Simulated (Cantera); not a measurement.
A closed system holds: 1 mol Cu, 0.11 mol NH3, 0.64 mol CO, held at 1848.15 K and 0.280 bar.

Cantera equilibrium calculation (NASA polynomials, part measured and part estimated; ideal gas, pure solids and liquids). Candidate condensed phases: C, C6H6, C7H8, C8H18, Cu, CuO, Cu(OH)2, Cu2O, H2O; 139 gas species. The numbers say what is thermodynamically allowed, not how fast it happens.

Problem. What is the equilibrium state?

Solution. 
- x(CO) = 0.741
- x(H2) = 0.191
- x(N2) = 0.0637
- x(Cu) = 0.00332
- x(H) = 0.000438
- x(HCN) = 0.000119
- x(H2O) = 6.42e-5
- x(CO2) = 6.22e-5
- x(Cu2) = 7.80e-6
- n(Cu(l)) = 0.997 mol
- gas amount = 0.8630 mol
- log10 activity of C(graphite) (absent) = -0.86
